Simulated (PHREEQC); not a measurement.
Part of a PHREEQC output (ion-association model, phreeqc.dat) (species under 1e-09 mol/kgw left out):

```
Initial solution 1.

-----------------------------Solution composition------------------------------

	Elements           Molality       Moles

	F                 4.722e-01   4.722e-01
	N(-3)             2.300e-04   2.300e-04
	S(6)              1.600e-01   1.600e-01
	Si                7.500e-02   7.500e-02

----------------------------Description of solution----------------------------

                                       pH  =   0.612      Charge balance
                                       pe  =   4.000
    Specific Conductance (µS/cm,  50°C)  = 141535
                        Density (g/cm³)  =   1.00453
                               Volume (L)  =   1.02239
                        Activity of water  =   0.990
                 Ionic strength (mol/kgw)  =   4.056e-01
                       Mass of water (kg)  =   1.000e+00
                 Total alkalinity (eq/kg)  =  -7.920e-01
                       Temperature (°C)  =  50.00
                  Electrical balance (eq)  =   2.954e-13
 Percent error, 100*(Cat-|An|)/(Cat+|An|)  =   0.00
                               Iterations  =  12
                                  Total H  = 1.115135e+02
                                  Total O  = 5.615027e+01

----------------------------Distribution of species----------------------------

                                               Log       Log       Log    mole V
   Species          Molality    Activity  Molality  Activity     Gamma  cm³/mol

   H+              3.196e-01   2.441e-01    -0.495    -0.612    -0.117      0.00
   H2O             5.551e+01   9.901e-01     1.744    -0.004     0.000     18.23
F             4.722e-01
   SiF6-2          7.399e-02   1.614e-02    -1.131    -1.792    -0.661     45.99
   HF              2.821e-02   3.097e-02    -1.550    -1.509     0.041     13.33
   F-              8.282e-05   5.280e-05    -4.082    -4.277    -0.195     -0.79
   HF2-            9.858e-06   7.093e-06    -5.006    -5.149    -0.143     23.34
N(-3)         2.300e-04
   NH4+            2.240e-04   1.342e-04    -3.650    -3.872    -0.223     18.72
   NH4SO4-         5.956e-06   4.285e-06    -5.225    -5.368    -0.143     43.41
S(6)          1.600e-01
   HSO4-           1.482e-01   1.066e-01    -0.829    -0.972    -0.143     41.93
   SO4-2           1.180e-02   2.479e-03    -1.928    -2.606    -0.678     18.95
   NH4SO4-         5.956e-06   4.285e-06    -5.225    -5.368    -0.143     43.41
Si            7.500e-02
   SiF6-2          7.399e-02   1.614e-02    -1.131    -1.792    -0.661     45.99
   H4SiO4          1.014e-03   1.113e-03    -2.994    -2.953     0.041     50.51

------------------------------Saturation indices-------------------------------

  Phase               SI** log IAP   log K(323 K,   1 atm)

  Chalcedony        0.34     -2.94   -3.28  SiO2
  H2(g)            -9.34    -12.47   -3.14  H2
  H2O(g)           -0.92     -0.00    0.92  H2O
  NH3(g)          -13.12    -11.80    1.32  NH3
  O2(g)           -56.97    -60.00   -3.03  O2
  Quartz            0.70     -2.94   -3.64  SiO2
  SiO2(a)          -0.42     -2.94   -2.52  SiO2

**For a gas, SI = log10(fugacity). Fugacity = pressure * phi / 1 atm.
  For ideal gases, phi = 1.
```

What share of the N does its main species hold, and what mean charge does dissolved N carry?

NH4+ holds 97 % of the N; over all its species the charge per N is 0.95.

Precipitation was switched off in this run. Saturation is exceeded, for instance for Quartz (slow to form), Chalcedony (slow to form); the values hold only as long as no solid forms. At this temperature some constants are extrapolated from 25 °C, and those without enthalpy data are left unchanged. SiF6-2 is the database's only silicon fluoride. Rows of some solids may be left out of the saturation table. The pe isn't typed and stays at its default of 4, so the indices of metals, sulfur and redox gases mean little. The printed conductance leaves out ions that have no diffusion coefficient in the database. Solids whose constants lack an enthalpy keep their 25 °C log K in the table.
